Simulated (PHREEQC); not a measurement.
Synthetic water in mmol/kgw, 25 °C, pH 6.47, pe 12.7:

| constituent | mmol/kgw |
|---|---|
| Na | 0.000191 |
| K | 1.71e-07 |
| Ca | 0.000813 |
| Mg | 0.00118 |
| Cl | 0.000281 |
| S(6) | 0.000347 |
| Alkalinity (meq/kgw) | 0.00327 |
| Sr | 7.98e-05 |
| Ba | 7.53e-07 |
| Si | 3.04e-06 |
| B | 3.11e-06 |
| F | 5.61e-05 |
| Ni | 1.13e-05 |

Na is adjusted to close the charge balance.
Valence states are taken as typed.

Model: ion-association model, wateq4f.dat, run in PHREEQC.

Problem. Give the saturation index SI = log(IAP/K) of Chalcedony (SiO2), Ni(OH)2 (Ni(OH)2), Quartz (SiO2), Barite (BaSO4), SiO2(a) (SiO2), before anything precipitates. Which could form?

Solution. Chalcedony -4.97; Ni(OH)2 -5.81; Quartz -4.54; Barite -5.62; SiO2(a) -5.81. All of them are undersaturated. (pH 6.47.)

SiF6-2 is the database's only silicon fluoride. Real BF4- forms and hydrolyses slowly; the run takes it at equilibrium.

A positive SI says that a solid can form, not how fast.
